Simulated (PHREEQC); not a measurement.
PHREEQC input (ion-association model, phreeqc.dat):

```
SOLUTION 1
  temp 20
  units mmol/kgw
  pH 7 charge
  F 0.11
  Cl 0.44092
  Na 0.00092
  Cu(2) 0.22
END
```

Output:

```
Initial solution 1.

-----------------------------Solution composition------------------------------

	Elements           Molality       Moles

	Cl                4.409e-04   4.409e-04
	Cu(2)             2.200e-04   2.200e-04
	F                 1.100e-04   1.100e-04
	Na                9.200e-07   9.200e-07

----------------------------Description of solution----------------------------

                                       pH  =   4.023      Charge balance
                                       pe  =   4.000
    Specific Conductance (µS/cm,  20°C)  = 84
                        Density (g/cm³)  =   0.99823
                               Volume (L)  =   1.00180
                        Activity of water  =   1.000
                 Ionic strength (mol/kgw)  =   7.576e-04
                       Mass of water (kg)  =   1.000e+00
                 Total alkalinity (eq/kg)  =  -1.100e-04
                       Temperature (°C)  =  20.00
                  Electrical balance (eq)  =   1.677e-17
 Percent error, 100*(Cat-|An|)/(Cat+|An|)  =   0.00
                               Iterations  =  10
                                  Total H  = 1.110125e+02
                                  Total O  = 5.550622e+01

----------------------------Distribution of species----------------------------

                                               Log       Log       Log    mole V
   Species          Molality    Activity  Molality  Activity     Gamma  cm³/mol

   H+              9.773e-05   9.488e-05    -4.010    -4.023    -0.013      0.00
   OH-             7.443e-11   7.215e-11   -10.128   -10.142    -0.013     -4.33
   H2O             5.551e+01   1.000e+00     1.744    -0.000     0.000     18.05
Cl            4.409e-04
   Cl-             4.407e-04   4.273e-04    -3.356    -3.369    -0.013     17.90
   CuCl+           1.797e-07   1.742e-07    -6.745    -6.759    -0.013      2.02
   CuCl2           3.783e-11   3.784e-11   -10.422   -10.422     0.000     24.79
   CuCl3-          5.407e-17   5.243e-17   -16.267   -16.280    -0.013     (0)
   CuCl4-2         1.128e-22   9.980e-23   -21.948   -22.001    -0.053     (0)
Cu(2)         2.200e-04
   Cu+2            2.195e-04   1.943e-04    -3.659    -3.711    -0.053    -26.58
   CuF+            3.286e-07   3.186e-07    -6.483    -6.497    -0.013     (0)
   CuCl+           1.797e-07   1.742e-07    -6.745    -6.759    -0.013      2.02
   CuOH+           2.113e-08   2.048e-08    -7.675    -7.689    -0.013     (0)
   Cu(OH)2         4.510e-10   4.510e-10    -9.346    -9.346     0.000     (0)
   Cu2(OH)2+2      1.254e-10   1.108e-10    -9.902    -9.955    -0.054     (0)
   CuCl2           3.783e-11   3.784e-11   -10.422   -10.422     0.000     24.79
   CuCl3-          5.407e-17   5.243e-17   -16.267   -16.280    -0.013     (0)
   Cu(OH)3-        2.954e-19   2.864e-19   -18.530   -18.543    -0.013     (0)
   CuCl4-2         1.128e-22   9.980e-23   -21.948   -22.001    -0.053     (0)
   Cu(OH)4-2       6.817e-28   6.024e-28   -27.166   -27.220    -0.054     (0)
F             1.100e-04
   F-              9.738e-05   9.440e-05    -4.012    -4.025    -0.013     -1.39
   HF              1.229e-05   1.229e-05    -4.911    -4.911     0.000     12.26
   CuF+            3.286e-07   3.186e-07    -6.483    -6.497    -0.013     (0)
   HF2-            4.402e-09   4.268e-09    -8.356    -8.370    -0.013     21.81
   NaF             4.845e-11   4.846e-11   -10.315   -10.315     0.000      7.06
H(0)          1.341e-19
   H2              6.703e-20   6.704e-20   -19.174   -19.174     0.000     28.61
Na            9.200e-07
   Na+             9.200e-07   8.921e-07    -6.036    -6.050    -0.013     -1.77
   NaF             4.845e-11   4.846e-11   -10.315   -10.315     0.000      7.06
   NaOH            6.435e-27   6.436e-27   -26.191   -26.191     0.000     (0)
O(0)          0.000e+00
   O2              0.000e+00   0.000e+00   -55.674   -55.674     0.000     29.98

------------------------------Saturation indices-------------------------------

  Phase               SI** log IAP   log K(293 K,   1 atm)

  H2(g)           -16.09    -19.17   -3.09  H2
  H2O(g)           -1.63     -0.00    1.63  H2O
  Halite          -10.98     -9.42    1.57  NaCl
  O2(g)           -52.82    -55.67   -2.85  O2

**For a gas, SI = log10(fugacity). Fugacity = pressure * phi / 1 atm.
  For ideal gases, phi = 1.
```

No solid was allowed to form. Complexes and solids missing from the database can't appear. Rows of some solids may be left out of the saturation table. The pe isn't typed and stays at its default of 4, so the indices of metals, sulfur and redox gases mean little.
